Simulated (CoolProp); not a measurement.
A single-stage vapour-compression cycle with R1234yf: evaporating at 207.15 K (dew point), condensing at 241.15 K (bubble point), superheat 2 K, subcooling 8 K, compressor efficiency 0.85, no pressure losses. Each further row changes one setting.

Computed with CoolProp (reference Helmholtz-energy equation of state, Lemmon 2022).

| case | cooling COP | pressure ratio | discharge temperature (K) | refrigerating effect (kJ/kg) | volumetric capacity (kJ/m³) |
|---|---|---|---|---|---|
| as stated | 4.81 | 6.25 | 257.8 | 170 | 163 |
| evaporating temperature 212.15 K | 5.89 | 4.57 | 254.8 | 174 | 223 |
| condensing temperature 236.15 K | 5.75 | 4.96 | 251.5 | 176 | 169 |
| subcooling 13 K | 4.98 | 6.25 | 257.8 | 176 | 169 |
| superheat 12 K | 4.79 | 6.25 | 268.4 | 177 | 162 |
| compressor efficiency 0.75 | 4.25 | 6.25 | 263.5 | 170 | 163 |
